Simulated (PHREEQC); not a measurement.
Dissolve 0.0045 mol H3BO3, 0.036 mol Na2SO4 and 0.11 mol KCl per kg of water at 25 °C. It is in equilibrium with CO2 at log p = -3.4 (atm). Otherwise closed; pH follows from the charge balance.

Model: ion-association model, wateq4f.dat, run in PHREEQC.

Each row changes one thing in this solution. This is a speciation only: nothing precipitates in the calculation.

```json
[
 {"case": "as made", "pH": "5.64", "ionic strength (mol/kgw)": "0.201", "K+ (mol/kgw)": "0.104", "Na+ (mol/kgw)": "0.0692", "CO2 (mol/kgw)": "1.29e-5", "HCO3- (mol/kgw)": "3.51e-6", "SI of Halite (NaCl)": "-3.98", "SI of Nahcolite (NaHCO3)": "-6.32"},
 {"case": "KCl from 0.11 to 0.121 mol/kgw", "pH": "5.64", "ionic strength (mol/kgw)": "0.212", "K+ (mol/kgw)": "0.115", "Na+ (mol/kgw)": "0.0693", "CO2 (mol/kgw)": "1.29e-5", "HCO3- (mol/kgw)": "3.50e-6", "SI of Halite (NaCl)": "-3.94", "SI of Nahcolite (NaHCO3)": "-6.33"},
 {"case": "temperature from 25 to 90 °C", "pH": "5.80", "ionic strength (mol/kgw)": "0.192", "K+ (mol/kgw)": "0.100", "Na+ (mol/kgw)": "0.0692", "CO2 (mol/kgw)": "4.35e-6", "HCO3- (mol/kgw)": "1.67e-6", "SI of Halite (NaCl)": "-4.13", "SI of Nahcolite (NaHCO3)": "-7.17"},
 {"case": "H3BO3 left out", "pH": "5.73", "ionic strength (mol/kgw)": "0.201", "K+ (mol/kgw)": "0.104", "Na+ (mol/kgw)": "0.0692", "CO2 (mol/kgw)": "1.29e-5", "HCO3- (mol/kgw)": "4.28e-6", "SI of Halite (NaCl)": "-3.98", "SI of Nahcolite (NaHCO3)": "-6.24"},
 {"case": "H3BO3 from 0.0045 to 0.045 mol/kgw", "pH": "5.34", "ionic strength (mol/kgw)": "0.201", "K+ (mol/kgw)": "0.104", "Na+ (mol/kgw)": "0.0692", "CO2 (mol/kgw)": "1.29e-5", "HCO3- (mol/kgw)": "1.77e-6", "SI of Halite (NaCl)": "-3.98", "SI of Nahcolite (NaHCO3)": "-6.62"},
 {"case": "Na2SO4 replaced by Na2HAsO4 at the same molality", "pH": "8.11", "ionic strength (mol/kgw)": "0.216", "K+ (mol/kgw)": "0.110", "Na+ (mol/kgw)": "0.0720", "CO2 (mol/kgw)": "1.29e-5", "HCO3- (mol/kgw)": "0.00103", "SI of Halite (NaCl)": "-3.97", "SI of Nahcolite (NaHCO3)": "-3.84"},
 {"case": "diluted 10-fold with water", "pH": "5.63", "ionic strength (mol/kgw)": "0.0214", "K+ (mol/kgw)": "0.0109", "Na+ (mol/kgw)": "0.00713", "CO2 (mol/kgw)": "1.35e-5", "HCO3- (mol/kgw)": "2.98e-6", "SI of Halite (NaCl)": "-5.81", "SI of Nahcolite (NaHCO3)": "-7.25"},
 {"case": "KCl from 0.11 to 1.1 mol/kgw", "pH": "5.52", "ionic strength (mol/kgw)": "1.17", "K+ (mol/kgw)": "1.08", "Na+ (mol/kgw)": "0.0710", "CO2 (mol/kgw)": "1.03e-5", "HCO3- (mol/kgw)": "2.99e-6", "SI of Halite (NaCl)": "-3.06", "SI of Nahcolite (NaHCO3)": "-6.45"},
 {"case": "H3BO3 from 0.0045 to 0.009 mol/kgw", "pH": "5.58", "ionic strength (mol/kgw)": "0.201", "K+ (mol/kgw)": "0.104", "Na+ (mol/kgw)": "0.0692", "CO2 (mol/kgw)": "1.29e-5", "HCO3- (mol/kgw)": "3.05e-6", "SI of Halite (NaCl)": "-3.98", "SI of Nahcolite (NaHCO3)": "-6.38"}
]
```

The ionic strength passes 0.7 mol/kgw, the rough limit of the ion-association models, in KCl from 0.11 to 1.1 mol/kgw. Away from 25 °C the constants follow the database's enthalpies or fits; those with neither stay at their 25 °C values.
